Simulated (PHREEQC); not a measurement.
Part of a PHREEQC output (ion-association model, phreeqc.dat) (species under 1e-09 mol/kgw left out):

```
Initial solution 1.

-----------------------------Solution composition------------------------------

	Elements           Molality       Moles

	K                 3.300e-02   3.300e-02
	P                 1.650e-02   1.650e-02

----------------------------Description of solution----------------------------

                                       pH  =   9.321      Charge balance
                                       pe  =   4.000
    Specific Conductance (µS/cm,  25°C)  = 3354
                        Density (g/cm³)  =   0.99948
                               Volume (L)  =   1.00340
                        Activity of water  =   0.999
                 Ionic strength (mol/kgw)  =   4.859e-02
                       Mass of water (kg)  =   1.000e+00
                 Total alkalinity (eq/kg)  =   1.650e-02
                       Temperature (°C)  =  25.00
                  Electrical balance (eq)  =  -1.038e-12
 Percent error, 100*(Cat-|An|)/(Cat+|An|)  =  -0.00
                               Iterations  =   9
                                  Total H  = 1.110290e+02
                                  Total O  = 5.557224e+01

----------------------------Distribution of species----------------------------

                                               Log       Log       Log    mole V
   Species          Molality    Activity  Molality  Activity     Gamma  cm³/mol

   OH-             2.606e-05   2.120e-05    -4.584    -4.674    -0.090     -3.88
   H2O             5.551e+01   9.992e-01     1.744    -0.000     0.000     18.07
K             3.300e-02
   K+              3.254e-02   2.651e-02    -1.488    -1.577    -0.089      9.17
   KHPO4-          4.636e-04   3.849e-04    -3.334    -3.415    -0.081     38.34
P             1.650e-02
   HPO4-2          1.592e-02   7.446e-03    -1.798    -2.128    -0.330      7.42
   KHPO4-          4.636e-04   3.849e-04    -3.334    -3.415    -0.081     38.34
   H2PO4-          6.891e-05   5.721e-05    -4.162    -4.243    -0.081     33.44
   PO4-3           4.285e-05   7.036e-06    -4.368    -5.153    -0.785    -21.68

------------------------------Saturation indices-------------------------------

  Phase               SI** log IAP   log K(298 K,   1 atm)

  H2(g)           -26.69    -29.79   -3.10  H2
  H2O(g)           -1.50     -0.00    1.50  H2O
  O2(g)           -29.90    -32.79   -2.89  O2

**For a gas, SI = log10(fugacity). Fugacity = pressure * phi / 1 atm.
  For ideal gases, phi = 1.
```

Q: What share of the K does its main species hold, and what mean charge does dissolved K carry?

A: K+ holds 99 % of the K; over all its species the charge per K is 0.97.

This is a speciation only: nothing precipitates in the calculation. Rows of some solids may be left out of the saturation table. The pe isn't typed and stays at its default of 4, so the indices of metals, sulfur and redox gases mean little.
